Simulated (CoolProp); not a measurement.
The fluid at 211.41 K and 0.0166 MPa is compressed adiabatically to 0.0444 MPa with isentropic efficiency 0.85. The same conditions are run with several fluids, on thermodynamics alone (safety and materials aside).

The numbers come from the reference Helmholtz-energy equation of state of each fluid (R143a: Lemmon and Jacobsen 2000; R507A: Lemmon 2003; CF4 (R14): Platzer 1990; nitrogen: Span 2000; CHF3 (R23): Penoncello 2003) in CoolProp. The equations of Platzer and Polt are older, rougher fits. Blends and air are pseudo-pure fits.

Q: Rank R143a, R507A, CF4 (R14), nitrogen, CHF3 (R23) by work (kJ/kg), highest first.

A: nitrogen (83.8), CHF3 (R23) (31.8), R143a (25.5), CF4 (R14) (25.0), R507A (21.6)

```csv
fluid,final temperature (K),final density (kg/m³)
R143a,244.8,1.86
R507A,242.0,2.22
CF4 (R14),254.0,1.86
nitrogen,292.1,0.512
CHF3 (R23),261.4,1.44
```
